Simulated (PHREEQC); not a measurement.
Part of a PHREEQC output (ion-association model, phreeqc.dat) (species under 1e-09 mol/kgw left out):

```
Initial solution 1.

-----------------------------Solution composition------------------------------

	Elements           Molality       Moles

	F                 3.005e-01   3.005e-01
	Na                1.400e-04   1.400e-04
	P                 1.300e-04   1.300e-04
	Si                6.700e-05   6.700e-05

----------------------------Description of solution----------------------------

                                       pH  =   1.924      Charge balance
                                       pe  =   4.000
    Specific Conductance (µS/cm,  80°C)  = 11505
                        Density (g/cm³)  =   0.97382
                               Volume (L)  =   1.03307
                        Activity of water  =   0.995
                 Ionic strength (mol/kgw)  =   1.356e-02
                       Mass of water (kg)  =   1.000e+00
                 Total alkalinity (eq/kg)  =  -3.005e-01
                       Temperature (°C)  =  80.00
                  Electrical balance (eq)  =  -3.005e-15
 Percent error, 100*(Cat-|An|)/(Cat+|An|)  =  -0.00
                               Iterations  =  18
                                  Total H  = 1.113130e+02
                                  Total O  = 5.550674e+01

----------------------------Distribution of species----------------------------

                                               Log       Log       Log    mole V
   Species          Molality    Activity  Molality  Activity     Gamma  cm³/mol

   H+              1.335e-02   1.192e-02    -1.874    -1.924    -0.049      0.00
   H2O             5.551e+01   9.948e-01     1.744    -0.002     0.000     18.54
F             3.005e-01
   HF              2.796e-01   2.804e-01    -0.554    -0.552     0.001     13.90
   HF2-            7.262e-03   6.366e-03    -2.139    -2.196    -0.057     22.40
   F-              6.060e-03   5.297e-03    -2.218    -2.276    -0.058     -2.55
   SiF6-2          6.700e-05   4.016e-05    -4.174    -4.396    -0.222     42.45
   NaF             3.728e-07   3.739e-07    -6.429    -6.427     0.001      8.44
Na            1.400e-04
   Na+             1.396e-04   1.227e-04    -3.855    -3.911    -0.056      0.20
   NaF             3.728e-07   3.739e-07    -6.429    -6.427     0.001      8.44
P             1.300e-04
   H3PO4           9.470e-05   9.500e-05    -4.024    -4.022     0.001     49.08
   H2PO4-          3.530e-05   3.111e-05    -4.452    -4.507    -0.055     31.48
Si            6.700e-05
   SiF6-2          6.700e-05   4.016e-05    -4.174    -4.396    -0.222     42.45

------------------------------Saturation indices-------------------------------

  Phase               SI** log IAP   log K(353 K,   1 atm)

  Chalcedony       -8.36    -11.37   -3.01  SiO2
  H2(g)           -12.07    -15.20   -3.13  H2
  H2O(g)           -0.34     -0.00    0.33  H2O
  O2(g)           -43.90    -47.00   -3.11  O2
  Quartz           -8.08    -11.37   -3.30  SiO2
  SiO2(a)          -9.04    -11.37   -2.33  SiO2

**For a gas, SI = log10(fugacity). Fugacity = pressure * phi / 1 atm.
  For ideal gases, phi = 1.
```

What share of the P does its main species hold, and what mean charge does dissolved P carry?

H3PO4 holds 73 % of the P; over all its species the charge per P is -0.27.

Precipitation was switched off in this run. Away from 25 °C the constants follow the database's enthalpies or fits; those with neither stay at their 25 °C values. SiF6-2 is the database's only silicon fluoride. Rows of some solids may be left out of the saturation table. The pe isn't typed and stays at its default of 4, so the indices of metals, sulfur and redox gases mean little. The printed conductance leaves out ions that have no diffusion coefficient in the database. Solids whose constants lack an enthalpy keep their 25 °C log K in the table.
